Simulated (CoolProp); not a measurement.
The fluid at 354.32 K and 0.0414 MPa is throttled through a valve to 0.0152 MPa with no heat exchange. The same conditions are run with several fluids, on thermodynamics alone (safety and materials aside).

Model: reference Helmholtz-energy equation of state of each fluid (dimethyl carbonate: Zhou 2011; diethyl ether: Thol 2014; R141b: Lemmon 2006; R1132(E): Akasaka 2024; R123: Younglove 1994), in CoolProp.

```csv
fluid,temperature change (K),final density (kg/m³)
dimethyl carbonate,-0.7,0.468
diethyl ether,-0.5,0.384
R141b,-0.6,0.606
R1132(E),-0.3,0.331
R123,-0.6,0.793
```
